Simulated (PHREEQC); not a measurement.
Geothermal or formation water: an equilibrium model

Synthetic water in mg/L, 45 °C, pH 7.35, pe 9.8: Na 485; K 775; Ca 349; Mg 63.3; Cl 1050; S(6) as SO4 1190; Alkalinity as HCO3 556; Si as SiO2 90.1; O(0) (dissolved oxygen) 8.32; Cd 10.9; Br 33; Ni 20.2; B 7.99.

Valence states are taken as typed.

All values are PHREEQC results (ion-association model, wateq4f.dat), not measurements.

Q: Give the saturation index SI = log(IAP/K) of SiO2(a) (SiO2), Quartz (SiO2), before anything precipitates. Which could form?

A: SiO2(a) -0.26; Quartz +0.89. Supersaturated: Quartz. (pH 7.35.)

In wateq4f.dat the enthalpy of Ni(OH)2 has the wrong sign, so its saturation index can't be trusted away from 25 °C. Away from 25 °C the constants follow the database's enthalpies or fits; those with neither stay at their 25 °C values. The database's nickel carbonate constants are estimates that later reviews lower a good deal.

A positive SI says that a solid can form, not how fast.
